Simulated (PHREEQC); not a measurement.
Predominance of Fe at 25 °C: total Fe 8e-06 mol/kgw, in an inert sodium salt; pH is set by adding NaOH or an inert acid, and the ionic strength runs from 0.10 to 0.24 mol/kgw over the map. No CO2 enters from the air. The second axis is pe, inside the stability field of water, with full redox equilibrium. The run lets Goethite, Magnetite precipitate or redissolve, and no other solid.  Each point names the form that holds most of the Fe.

Model: ion-association model, wateq4f.dat, run in PHREEQC.

Q: Which form predominates at each of these points? (1) pH 13, pe -2 (Eh -0.12 V); (2) pH 6, pe 9 (Eh 0.53 V); (3) pH 3, pe -1 (Eh -0.06 V); (4) pH 13, pe -10 (Eh -0.59 V); (5) pH 1, pe 5 (Eh 0.30 V).

A: (1) Goethite (solid); (2) Goethite (solid); (3) Fe+2; (4) Magnetite (solid); (5) Fe+2.

Phases and species missing from the database can't appear, and slow reactions may keep a real system off this map.  Solid Fe(OH)2 and iron metal are not in the database.
